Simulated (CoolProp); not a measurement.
A simple Rankine cycle with R1234yf: condensing at 296.15 K, boiler at 1.68 MPa, turbine inlet 409 K, turbine efficiency 0.6, pump efficiency 0.7, no recuperator. Each further row changes one setting.

Values from CoolProp's reference Helmholtz-energy equation of state, Lemmon 2022.

```
case                             thermal efficiency (%)  net work (kJ/kg)  heat in (kJ/kg)  turbine exit temperature (K)  volume ratio over the turbine
-------------------------------  ----------------------  ----------------  ---------------  ----------------------------  -----------------------------
as stated                                             …              13.6              255                         387.1                           2.66
condensing temperature 288.15 K                     6.4              17.1              266                             …                           3.36
boiler pressure 1.18 MPa                            3.5              9.10              261                             …                           1.84
turbine efficiency 0.5                              4.3              11.1              255                         389.4                           2.68
```

Q: Some entries are withheld; supply them.

A: 
- as stated, thermal efficiency (%): 5.3
- condensing temperature 288.15 K, turbine exit temperature (K): 382.6
- boiler pressure 1.18 MPa, turbine exit temperature (K): 396.0
